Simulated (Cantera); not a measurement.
Charge: 1 mol Ti, 0.24 mol CO₂, 43 mol N₂, 0.64 mol H₂O, at 1648 K.

Cantera equilibrium calculation (NASA polynomials, part measured and part estimated; ideal gas, pure solids and liquids). Candidate condensed phases: C, C₆H₆, C₇H₈, C₈H₁₈, H₂O, Ti, TiC, TiN, TiO, TiO₂, Ti₂O₃, Ti₃O₅, Ti₄O₇; 139 gas species. Mutual solubility and eutectic melting of coexisting phases are not modelled. TiN: taken at fixed stoichiometry. The numbers say what is thermodynamically allowed, not how fast it happens.

Question: At 0.130 bar, list the 5 most abundant gas species with their mole fractions, and the condensed phases.

Answer: N₂ 0.980, H₂ 0.0146, CO 0.00550, H 2.99e-5, H₂O 1.85e-5. Condensed: TiN(s) + Ti₃O₅(s).
